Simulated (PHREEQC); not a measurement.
Part of a PHREEQC output (ion-association model, wateq4f.dat) (species under 1e-09 mol/kgw left out):

```
Initial solution 1.

-----------------------------Solution composition------------------------------

	Elements           Molality       Moles

	F                 2.314e-01   2.314e-01
	S(6)              9.300e-03   9.300e-03
	Si                4.400e-03   4.400e-03
	Tma               1.500e-02   1.500e-02

----------------------------Description of solution----------------------------

                                       pH  =   1.822      Charge balance
                                       pe  =   4.000
                        Activity of water  =   0.996
                 Ionic strength (mol/kgw)  =   4.192e-02
                       Mass of water (kg)  =   1.000e+00
                 Total alkalinity (eq/kg)  =  -2.350e-01
                       Temperature (°C)  =  25.00
                  Electrical balance (eq)  =  -1.679e-15
 Percent error, 100*(Cat-|An|)/(Cat+|An|)  =  -0.00
                               Iterations  =  15
                                  Total H  = 1.112298e+02
                                  Total O  = 5.554342e+01

----------------------------Distribution of species----------------------------

                                               Log       Log       Log    mole V
   Species          Molality    Activity  Molality  Activity     Gamma  cm³/mol

   H+              1.751e-02   1.507e-02    -1.757    -1.822    -0.065      0.00
   H2O             5.551e+01   9.964e-01     1.744    -0.002     0.000     18.07
F             2.314e-01
   HF              1.186e-01   1.198e-01    -0.926    -0.922     0.004     (0)
   H2F2            3.702e-02   3.738e-02    -1.432    -1.427     0.004     (0)
   F-              6.436e-03   5.298e-03    -2.191    -2.276    -0.085     (0)
   SiF6-2          4.400e-03   2.142e-03    -2.357    -2.669    -0.313     (0)
   HF2-            2.958e-03   2.435e-03    -2.529    -2.614    -0.085     (0)
S(6)          9.300e-03
   SO4-2           5.014e-03   2.432e-03    -2.300    -2.614    -0.314     (0)
   HSO4-           4.286e-03   3.564e-03    -2.368    -2.448    -0.080     (0)
Si            4.400e-03
   SiF6-2          4.400e-03   2.142e-03    -2.357    -2.669    -0.313     (0)
Tma           1.500e-02
   Tma+            1.500e-02   1.241e-02    -1.824    -1.906    -0.082     (0)

------------------------------Saturation indices-------------------------------

  Phase               SI** log IAP   log K(298 K,   1 atm)

  Chalcedony       -8.36    -11.91   -3.55  SiO2
  Cristobalite     -8.32    -11.91   -3.59  SiO2
  H2(g)           -11.64    -14.79   -3.15  H2
  H2O(g)           -1.51     -0.00    1.51  H2O
  O2(g)           -59.90    -62.80   -2.89  O2
  Quartz           -7.93    -11.91   -3.98  SiO2
  Silicagel        -8.89    -11.91   -3.02  SiO2
  SiO2(a)          -9.20    -11.91   -2.71  SiO2

**For a gas, SI = log10(fugacity). Fugacity = pressure * phi / 1 atm.
  For ideal gases, phi = 1.
```

Question: What share of the F does its main species hold, and what mean charge does dissolved F carry?

Answer: HF holds 51 % of the F; over all its species the charge per F is -0.08.

This is a speciation only: nothing precipitates in the calculation. Species that the database lacks are ignored. (CH3)4N+ isn't in the database: it is added as a free cation with an ion size of 4 Å. wateq4f.dat counts part of the HF as a dimer, H2F2, which phreeqc.dat doesn't know; its constant is uncertain. SiF6-2 is the database's only silicon fluoride. Rows of some solids may be left out of the saturation table. The pe isn't typed and stays at its default of 4, so the indices of metals, sulfur and redox gases mean little.
